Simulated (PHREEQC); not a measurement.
PHREEQC input (ion-association model, phreeqc.dat):

```
SOLUTION 1
  temp 46
  pressure 300
  units mol/kgw
  pH 7 charge
  S(6) 0.00423
  Cl 0.00011
  Li 0.00011
  Na 0.00046
END
```

Output (species under 1e-12 mol/kgw left out):

```
Initial solution 1.

-----------------------------Solution composition------------------------------

	Elements           Molality       Moles

	Cl                1.100e-04   1.100e-04
	Li                1.100e-04   1.100e-04
	Na                4.600e-04   4.600e-04
	S(6)              4.230e-03   4.230e-03

----------------------------Description of solution----------------------------

                                       pH  =   2.224      Charge balance
                                       pe  =   4.000
    Specific Conductance (µS/cm,  46°C)  = 3937
                        Density (g/cm³)  =   1.00284
                               Volume (L)  =   0.99760
                        Activity of water  =   1.000
                 Ionic strength (mol/kgw)  =   9.874e-03
                       Mass of water (kg)  =   1.000e+00
                 Total alkalinity (eq/kg)  =  -8.000e-03
                       Temperature (°C)  =  46.00
                           Pressure (atm)  = 300.00
                  Electrical balance (eq)  =   1.618e-11
 Percent error, 100*(Cat-|An|)/(Cat+|An|)  =   0.00
                               Iterations  =   9
                                  Total H  = 1.110204e+02
                                  Total O  = 5.552314e+01

----------------------------Distribution of species----------------------------

                                               Log       Log       Log    mole V
   Species          Molality    Activity  Molality  Activity     Gamma  cm³/mol

   H+              6.543e-03   5.967e-03    -2.184    -2.224    -0.040      0.00
   OH-             1.027e-11   9.227e-12   -10.988   -11.035    -0.047     -3.84
   H2O             5.551e+01   9.998e-01     1.744    -0.000     0.000     17.97
Cl            1.100e-04
   Cl-             1.100e-04   9.891e-05    -3.959    -4.005    -0.046     18.45
Li            1.100e-04
   Li+             1.090e-04   9.863e-05    -3.963    -4.006    -0.043     -1.23
   LiSO4-          1.031e-06   9.304e-07    -5.987    -6.031    -0.045     (0)
Na            4.600e-04
   Na+             4.550e-04   4.103e-04    -3.342    -3.387    -0.045      0.31
   NaSO4-          4.966e-06   4.487e-06    -5.304    -5.348    -0.044     11.61
S(6)          4.230e-03
   SO4-2           2.767e-03   1.834e-03    -2.558    -2.737    -0.179     15.59
   HSO4-           1.457e-03   1.311e-03    -2.837    -2.882    -0.046     40.54
   NaSO4-          4.966e-06   4.487e-06    -5.304    -5.348    -0.044     11.61
   LiSO4-          1.031e-06   9.304e-07    -5.987    -6.031    -0.045     (0)

------------------------------Saturation indices-------------------------------

  Phase               SI** log IAP   log K(319 K, 300 atm)

  H2(g)           -12.55    -15.82   -3.27  H2
  H2O(g)           -0.91     -0.00    0.91  H2O
  Halite           -9.02     -7.39    1.63  NaCl
  O2(g)           -51.49    -54.66   -3.17  O2

**For a gas, SI = log10(fugacity). Fugacity = pressure * phi / 1 atm.
  For ideal gases, phi = 1.
```

This is a speciation only: nothing precipitates in the calculation. Under pressure, the constants of complexes without a molar volume in the database are unreliable. Constants without temperature data keep their 25 °C values here. Rows of some solids may be left out of the saturation table. The pe isn't typed and stays at its default of 4, so the indices of metals, sulfur and redox gases mean little. Solids whose constants lack an enthalpy keep their 25 °C log K in the table. Solids without a molar volume get a wrong pressure term in the table.
